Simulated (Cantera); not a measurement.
Input (Python, Cantera) and output of one run.

```python
import numpy as np
import cantera as ct

gas_names = """
    O2 CL2
""".split()
cond_names = """
    Mg(L) MgCL2(L) MgO(s)
""".split()


# ... load() reads the species with a 1 bar reference pressure and builds the phases ...
species = {s.name: s for s in load("nasa_gas.yaml", gas_names) + load("nasa_condensed.yaml", cond_names)}
T = 1475
g = {n: (s.thermo.h(T) - T * s.thermo.s(T)) / (ct.gas_constant * T * np.log(10)) for n, s in species.items()}
valid = cond_names  # the entries whose range holds T


def stable(la, lb):
    # potentials (over RT ln 10) of the two non-metals from log10 p(O2) and log10 p(CL2) in bar
    mu = {}
    mu["O"] = (g["O2"] + la) / 2
    mu["Cl"] = (g["CL2"] + lb) / 2
    cost = {}
    for n in valid:
        c = species[n].composition
        cost[n] = (g[n] - sum(c.get(e, 0) * m for e, m in mu.items())) / c["Mg"]
    return min(cost, key=cost.get)


results = []
for lb in [0, -2.5, -5, -7.5, -10, -12.5, -15, -17.5, -20, -22.5, -25, -27.5, -30]:
    row = [stable(la, lb) for la in [-27, -25.2, -23.4, -21.6, -19.8, -18, -16.2, -14.4, -12.6, -10.8, -9, -7.2, -5.4, -3.6, -1.8, 0]]
    results.append(row)
    print(f"{lb:6.1f}  " + " ".join(f"{valid.index(n):x}" for n in row))
print("key: " + ", ".join(f"{i:x} {n}" for i, n in enumerate(valid)))
```

Output:

```
   0.0  1 1 1 1 1 1 1 1 1 1 1 1 1 1 1 2
  -2.5  1 1 1 1 1 1 1 1 1 1 1 1 2 2 2 2
  -5.0  1 1 1 1 1 1 1 1 1 1 2 2 2 2 2 2
  -7.5  1 1 1 1 1 1 1 2 2 2 2 2 2 2 2 2
 -10.0  1 1 1 1 2 2 2 2 2 2 2 2 2 2 2 2
 -12.5  1 2 2 2 2 2 2 2 2 2 2 2 2 2 2 2
 -15.0  2 2 2 2 2 2 2 2 2 2 2 2 2 2 2 2
 -17.5  2 2 2 2 2 2 2 2 2 2 2 2 2 2 2 2
 -20.0  2 2 2 2 2 2 2 2 2 2 2 2 2 2 2 2
 -22.5  2 2 2 2 2 2 2 2 2 2 2 2 2 2 2 2
 -25.0  2 2 2 2 2 2 2 2 2 2 2 2 2 2 2 2
 -27.5  2 2 2 2 2 2 2 2 2 2 2 2 2 2 2 2
 -30.0  2 2 2 2 2 2 2 2 2 2 2 2 2 2 2 2
key: 0 Mg(L), 1 MgCL2(L), 2 MgO(s)
```

Standard-state values (1 bar) from the NASA 1993 polynomials, evaluated with Cantera. Not in the tables: oxide halides.
